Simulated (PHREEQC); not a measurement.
PHREEQC input (ion-association model, phreeqc.dat):

```
SOLUTION 1
  temp 25
  units mmol/kgw
  pH 7 charge
  F 15
  C(4) 0.056
  Na 0.112
END
```

Output (species under 1e-08 mol/kgw left out):

```
Initial solution 1.

-----------------------------Solution composition------------------------------

	Elements           Molality       Moles

	C(4)              5.600e-05   5.600e-05
	F                 1.500e-02   1.500e-02
	Na                1.120e-04   1.120e-04

----------------------------Description of solution----------------------------

                                       pH  =   2.550      Charge balance
                                       pe  =   4.000
    Specific Conductance (µS/cm,  25°C)  = 1161
                        Density (g/cm³)  =   0.99720
                               Volume (L)  =   1.00311
                        Activity of water  =   1.000
                 Ionic strength (mol/kgw)  =   3.095e-03
                       Mass of water (kg)  =   1.000e+00
                 Total alkalinity (eq/kg)  =  -1.489e-02
                       Total CO2 (mol/kg)  =   5.600e-05
                       Temperature (°C)  =  25.00
                  Electrical balance (eq)  =   2.430e-17
 Percent error, 100*(Cat-|An|)/(Cat+|An|)  =   0.00
                               Iterations  =   8
                                  Total H  = 1.110273e+02
                                  Total O  = 5.550633e+01

----------------------------Distribution of species----------------------------

                                               Log       Log       Log    mole V
   Species          Molality    Activity  Molality  Activity     Gamma  cm³/mol

   H+              2.983e-03   2.820e-03    -2.525    -2.550    -0.024      0.00
   H2O             5.551e+01   9.997e-01     1.744    -0.000     0.000     18.07
C(4)          5.600e-05
   CO2             5.599e-05   5.603e-05    -4.252    -4.252     0.000     34.43
F             1.500e-02
   HF              1.177e-02   1.178e-02    -1.929    -1.929     0.000     12.50
   F-              2.961e-03   2.785e-03    -2.529    -2.555    -0.027     -1.29
   HF2-            1.338e-04   1.259e-04    -3.874    -3.900    -0.026     22.08
   NaF             1.686e-07   1.687e-07    -6.773    -6.773     0.000      7.26
Na            1.120e-04
   Na+             1.118e-04   1.053e-04    -3.951    -3.978    -0.026     -1.44
   NaF             1.686e-07   1.687e-07    -6.773    -6.773     0.000      7.26

------------------------------Saturation indices-------------------------------

  Phase               SI** log IAP   log K(298 K,   1 atm)

  CO2(g)           -2.78     -4.25   -1.47  CO2
  H2(g)           -13.15    -16.25   -3.10  H2
  H2O(g)           -1.50     -0.00    1.50  H2O
  O2(g)           -56.99    -59.88   -2.89  O2

**For a gas, SI = log10(fugacity). Fugacity = pressure * phi / 1 atm.
  For ideal gases, phi = 1.
```

Precipitation was switched off in this run. Complexes and solids missing from the database can't appear. Rows of some solids may be left out of the saturation table. The pe isn't typed and stays at its default of 4, so the indices of metals, sulfur and redox gases mean little. The printed conductance leaves out ions that have no diffusion coefficient in the database.
